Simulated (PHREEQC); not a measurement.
Part of a PHREEQC output (ion-association model, phreeqc.dat) (species under 1e-09 mol/kgw left out):

```
Initial solution 1.

-----------------------------Solution composition------------------------------

	Elements           Molality       Moles

	Ca                3.468e-03   3.468e-03
	Cl                6.149e-03   6.149e-03
	K                 1.895e-04   1.895e-04
	Mg                7.527e-04   7.527e-04
	N(5)              2.161e-04   2.161e-04
	Na                7.482e-03   7.482e-03
	S(6)              3.435e-02   3.435e-02

----------------------------Description of solution----------------------------

                                       pH  =   2.010
                                       pe  =  12.900
    Specific Conductance (µS/cm,  25°C)  = 7400
                        Density (g/cm³)  =   1.00007
                               Volume (L)  =   1.00382
                        Activity of water  =   0.999
                 Ionic strength (mol/kgw)  =   6.577e-02
                       Mass of water (kg)  =   1.000e+00
                 Total alkalinity (eq/kg)  =  -2.246e-02
                       Temperature (°C)  =  25.00
                  Electrical balance (eq)  =  -3.649e-02
 Percent error, 100*(Cat-|An|)/(Cat+|An|)  = -43.44
                               Iterations  =   5
                                  Total H  = 1.110349e+02
                                  Total O  = 5.564427e+01

----------------------------Distribution of species----------------------------

                                               Log       Log       Log    mole V
   Species          Molality    Activity  Molality  Activity     Gamma  cm³/mol

   H+              1.160e-02   9.772e-03    -1.936    -2.010    -0.074      0.00
   H2O             5.551e+01   9.989e-01     1.744    -0.000     0.000     18.07
Ca            3.468e-03
   Ca+2            1.973e-03   8.666e-04    -2.705    -3.062    -0.357    -17.55
   CaSO4           1.383e-03   1.404e-03    -2.859    -2.853     0.007      7.50
   CaHSO4+         1.120e-04   9.021e-05    -3.951    -4.045    -0.094     (0)
Cl            6.149e-03
   Cl-             6.149e-03   4.895e-03    -2.211    -2.310    -0.099     18.28
K             1.895e-04
   K+              1.783e-04   1.417e-04    -3.749    -3.849    -0.100      9.19
   KSO4-           1.116e-05   9.071e-06    -4.952    -5.042    -0.090     34.32
Mg            7.527e-04
   Mg+2            3.856e-04   1.745e-04    -3.414    -3.758    -0.344    -21.25
   MgSO4           3.671e-04   3.727e-04    -3.435    -3.429     0.007      5.84
N(5)          2.161e-04
   NO3-            2.161e-04   1.699e-04    -3.665    -3.770    -0.104     29.71
Na            7.482e-03
   Na+             7.156e-03   5.791e-03    -2.145    -2.237    -0.092     -1.17
   NaSO4-          3.253e-04   2.645e-04    -3.488    -3.578    -0.090     15.75
S(6)          3.435e-02
   SO4-2           2.140e-02   9.113e-03    -1.670    -2.040    -0.371     15.36
   HSO4-           1.075e-02   8.659e-03    -1.969    -2.063    -0.094     40.48
   CaSO4           1.383e-03   1.404e-03    -2.859    -2.853     0.007      7.50
   MgSO4           3.671e-04   3.727e-04    -3.435    -3.429     0.007      5.84
   NaSO4-          3.253e-04   2.645e-04    -3.488    -3.578    -0.090     15.75
   CaHSO4+         1.120e-04   9.021e-05    -3.951    -4.045    -0.094     (0)
   KSO4-           1.116e-05   9.071e-06    -4.952    -5.042    -0.090     34.32

------------------------------Saturation indices-------------------------------

  Phase               SI** log IAP   log K(298 K,   1 atm)

  Gypsum           -0.52     -5.10   -4.58  CaSO4:2H2O
  H2(g)           -29.87    -32.97   -3.10  H2
  H2O(g)           -1.50     -0.00    1.50  H2O
  Halite           -6.12     -4.55    1.57  NaCl
  O2(g)           -23.55    -26.44   -2.89  O2
  Sylvite          -7.06     -6.16    0.90  KCl

**For a gas, SI = log10(fugacity). Fugacity = pressure * phi / 1 atm.
  For ideal gases, phi = 1.
```

Q: What share of the S does its main species hold, and what mean charge does dissolved S carry?

A: SO4-2 holds 62 % of the S; over all its species the charge per S is -1.57.

Precipitation was switched off in this run. Complexes and solids missing from the database can't appear. Rows of some solids may be left out of the saturation table.
